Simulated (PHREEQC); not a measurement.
Consider water at 25 °C with 1.3 mol Na2SO4, 0.011 mol CaCl2 and 0.31 mol KBr per kg of water. Closed to the air; pH follows from the charge balance.

All values are PHREEQC results (Pitzer model, pitzer.dat), not measurements.

### Question
Give the saturation index SI = log(IAP/K) of Mirabilite (Na2SO4:10H2O), Glauberite (Na2Ca(SO4)2), Gypsum (CaSO4:2H2O), Arcanite (K2SO4), Glaserite (NaK3(SO4)2), Halite (NaCl), Thenardite (Na2SO4), before anything precipitates. Which could form?

### Answer
Mirabilite -0.29; Glauberite -0.64; Gypsum -0.14; Arcanite -1.39; Glaserite -1.75; Halite -3.39; Thenardite -0.99. All of them are undersaturated.

A positive SI says that a solid can form, not how fast.
